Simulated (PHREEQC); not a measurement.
PHREEQC input (ion-association model, phreeqc.dat):

```
SOLUTION 1
  temp 25
  units mmol/kgw
  pH 7 charge
  S(6) 3.2
  Zn 1.8
  Cl 2.9
  Na 2.9
  Fe(2) 1.4
END
```

Output:

```
Initial solution 1.

-----------------------------Solution composition------------------------------

	Elements           Molality       Moles

	Cl                2.900e-03   2.900e-03
	Fe(2)             1.400e-03   1.400e-03
	Na                2.900e-03   2.900e-03
	S(6)              3.200e-03   3.200e-03
	Zn                1.800e-03   1.800e-03

----------------------------Description of solution----------------------------

                                       pH  =   5.967      Charge balance
                                       pe  =   4.000
    Specific Conductance (µS/cm,  25°C)  = 931
                        Density (g/cm³)  =   0.99768
                               Volume (L)  =   1.00300
                        Activity of water  =   1.000
                 Ionic strength (mol/kgw)  =   1.332e-02
                       Mass of water (kg)  =   1.000e+00
                 Total alkalinity (eq/kg)  =   3.629e-16
                       Temperature (°C)  =  25.00
                  Electrical balance (eq)  =   5.962e-15
 Percent error, 100*(Cat-|An|)/(Cat+|An|)  =   0.00
                               Iterations  =   5
                                  Total H  = 1.110124e+02
                                  Total O  = 5.551902e+01

----------------------------Distribution of species----------------------------

                                               Log       Log       Log    mole V
   Species          Molality    Activity  Molality  Activity     Gamma  cm³/mol

   H+              1.194e-06   1.079e-06    -5.923    -5.967    -0.044      0.00
   OH-             1.057e-08   9.379e-09    -7.976    -8.028    -0.052     -4.01
   H2O             5.551e+01   9.998e-01     1.744    -0.000     0.000     18.07
Cl            2.900e-03
   Cl-             2.890e-03   2.567e-03    -2.539    -2.591    -0.052     18.15
   ZnCl+           7.071e-06   6.285e-06    -5.151    -5.202    -0.051    -13.88
   FeCl+           3.012e-06   2.680e-06    -5.521    -5.572    -0.051     (0)
   ZnOHCl          7.143e-08   7.165e-08    -7.146    -7.145     0.001     (0)
   ZnCl2           1.684e-08   1.689e-08    -7.774    -7.772     0.001    102.03
   ZnCl3-          5.472e-11   4.864e-11   -10.262   -10.313    -0.051     16.96
   ZnCl4-2         9.870e-14   6.257e-14   -13.006   -13.204    -0.198    145.52
Fe(2)         1.400e-03
   Fe+2            1.177e-03   7.565e-04    -2.929    -3.121    -0.192    -21.89
   FeSO4           2.201e-04   2.208e-04    -3.657    -3.656     0.001     18.97
   FeCl+           3.012e-06   2.680e-06    -5.521    -5.572    -0.051     (0)
   FeOH+           2.484e-07   2.217e-07    -6.605    -6.654    -0.049     (0)
   FeHSO4+         1.760e-09   1.566e-09    -8.754    -8.805    -0.051     (0)
   Fe(OH)2         1.743e-12   1.748e-12   -11.759   -11.757     0.001     (0)
   Fe(OH)3-        6.744e-17   6.018e-17   -16.171   -16.221    -0.049     (0)
H(0)          1.643e-23
   H2              8.217e-24   8.242e-24   -23.085   -23.084     0.001     28.61
Na            2.900e-03
   Na+             2.876e-03   2.564e-03    -2.541    -2.591    -0.050     -1.36
   NaSO4-          2.360e-05   2.109e-05    -4.627    -4.676    -0.049     14.46
   NaOH            2.398e-21   2.405e-21   -20.620   -20.619     0.001     (0)
O(0)          0.000e+00
   O2              0.000e+00   0.000e+00   -46.214   -46.212     0.001     30.40
S(6)          3.200e-03
   SO4-2           2.592e-03   1.641e-03    -2.586    -2.785    -0.198     14.83
   ZnSO4           3.490e-04   3.501e-04    -3.457    -3.456     0.001     21.71
   FeSO4           2.201e-04   2.208e-04    -3.657    -3.656     0.001     18.97
   NaSO4-          2.360e-05   2.109e-05    -4.627    -4.676    -0.049     14.46
   Zn(SO4)2-2      7.453e-06   4.670e-06    -5.128    -5.331    -0.203    -12.73
   HSO4-           1.935e-07   1.722e-07    -6.713    -6.764    -0.051     40.35
   FeHSO4+         1.760e-09   1.566e-09    -8.754    -8.805    -0.051     (0)
Zn            1.800e-03
   Zn+2            1.435e-03   9.099e-04    -2.843    -3.041    -0.198    -25.11
   ZnSO4           3.490e-04   3.501e-04    -3.457    -3.456     0.001     21.71
   Zn(SO4)2-2      7.453e-06   4.670e-06    -5.128    -5.331    -0.203    -12.73
   ZnCl+           7.071e-06   6.285e-06    -5.151    -5.202    -0.051    -13.88
   ZnOH+           1.039e-06   9.244e-07    -5.983    -6.034    -0.051     (0)
   ZnOHCl          7.143e-08   7.165e-08    -7.146    -7.145     0.001     (0)
   ZnCl2           1.684e-08   1.689e-08    -7.774    -7.772     0.001    102.03
   Zn(OH)2         9.805e-09   9.835e-09    -8.009    -8.007     0.001     (0)
   ZnCl3-          5.472e-11   4.864e-11   -10.262   -10.313    -0.051     16.96
   ZnCl4-2         9.870e-14   6.257e-14   -13.006   -13.204    -0.198    145.52
   Zn(OH)3-        3.239e-14   2.882e-14   -13.490   -13.540    -0.051     (0)
   Zn(OH)4-2       6.753e-21   4.232e-21   -20.170   -20.373    -0.203     (0)

------------------------------Saturation indices-------------------------------

  Phase               SI** log IAP   log K(298 K,   1 atm)

  H2(g)           -19.98    -23.08   -3.10  H2
  H2O(g)           -1.50     -0.00    1.50  H2O
  Halite           -6.75     -5.18    1.57  NaCl
  Melanterite      -3.70     -5.91   -2.21  FeSO4:7H2O
  O2(g)           -43.32    -46.21   -2.89  O2
  Zn(OH)2(e)       -2.61      8.89   11.50  Zn(OH)2

**For a gas, SI = log10(fugacity). Fugacity = pressure * phi / 1 atm.
  For ideal gases, phi = 1.
```

This is a speciation only: nothing precipitates in the calculation. Species that the database lacks are ignored. Rows of some solids may be left out of the saturation table. The pe isn't typed and stays at its default of 4, so the indices of metals, sulfur and redox gases mean little.
